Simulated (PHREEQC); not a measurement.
Part of a PHREEQC output (ion-association model, wateq4f.dat) (species under 1e-09 mol/kgw left out):

```
Initial solution 1.

-----------------------------Solution composition------------------------------

	Elements           Molality       Moles

	Cu(2)             2.300e-01   2.300e-01
	Na                1.700e-03   1.700e-03
	S(6)              2.313e-01   2.313e-01

----------------------------Description of solution----------------------------

                                       pH  =   3.685      Charge balance
                                       pe  =   4.000
                        Activity of water  =   0.994
                 Ionic strength (mol/kgw)  =   4.337e-01
                       Mass of water (kg)  =   1.000e+00
                 Total alkalinity (eq/kg)  =  -9.600e-04
                       Temperature (°C)  =  25.00
                  Electrical balance (eq)  =  -4.308e-12
 Percent error, 100*(Cat-|An|)/(Cat+|An|)  =  -0.00
                               Iterations  =  59
                                  Total H  = 1.110134e+02
                                  Total O  = 5.643154e+01

----------------------------Distribution of species----------------------------

                                               Log       Log       Log    mole V
   Species          Molality    Activity  Molality  Activity     Gamma  cm³/mol

   H+              2.684e-04   2.064e-04    -3.571    -3.685    -0.114      0.00
   H2O             5.551e+01   9.942e-01     1.744    -0.003     0.000     18.07
Cu(2)         2.300e-01
   CuSO4           1.221e-01   1.350e-01    -0.913    -0.870     0.043     (0)
   Cu+2            1.079e-01   2.807e-02    -0.967    -1.552    -0.585     (0)
   Cu2(OH)2+2      2.803e-06   7.998e-07    -5.552    -6.097    -0.545     (0)
   CuOH+           2.047e-06   1.352e-06    -5.689    -5.869    -0.180     (0)
   Cu(OH)2         1.231e-08   1.360e-08    -7.910    -7.866     0.043     (0)
Na            1.700e-03
   Na+             1.518e-03   1.081e-03    -2.819    -2.966    -0.148     (0)
   NaSO4-          1.822e-04   1.275e-04    -3.739    -3.894    -0.155     (0)
S(6)          2.313e-01
   CuSO4           1.221e-01   1.350e-01    -0.913    -0.870     0.043     (0)
   SO4-2           1.083e-01   2.355e-02    -0.965    -1.628    -0.663     (0)
   HSO4-           6.993e-04   4.726e-04    -3.155    -3.326    -0.170     (0)
   NaSO4-          1.822e-04   1.275e-04    -3.739    -3.894    -0.155     (0)

------------------------------Saturation indices-------------------------------

  Phase               SI** log IAP   log K(298 K,   1 atm)

  Antlerite         0.16      8.45    8.29  Cu3(OH)4SO4
  Brochantite      -1.08     14.26   15.34  Cu4(OH)6SO4
  Chalcanthite     -0.55     -3.19   -2.64  CuSO4:5H2O
  Cu(OH)2          -2.83      5.81    8.64  Cu(OH)2
  CuOCuSO4         -8.89      2.64   11.53  CuO:CuSO4
  CuSO4            -6.19     -3.18    3.01  CuSO4
  H2(g)           -15.37    -18.52   -3.15  H2
  H2O(g)           -1.51     -0.00    1.51  H2O
  Langite          -2.53     14.26   16.79  Cu4(OH)6SO4:H2O
  Mirabilite       -6.47     -7.59   -1.11  Na2SO4:10H2O
  O2(g)           -52.45    -55.34   -2.89  O2
  Tenorite         -1.80      5.82    7.62  CuO
  Thenardite       -7.38     -7.56   -0.18  Na2SO4

**For a gas, SI = log10(fugacity). Fugacity = pressure * phi / 1 atm.
  For ideal gases, phi = 1.
```

What share of the Na does its main species hold, and what mean charge does dissolved Na carry?

Na+ holds 89 % of the Na; over all its species the charge per Na is 0.79.

Precipitation was switched off in this run. Examples of supersaturated solids here: Antlerite. Others may be too. Rows of some solids may be left out of the saturation table. The pe isn't typed and stays at its default of 4, so the indices of metals, sulfur and redox gases mean little.
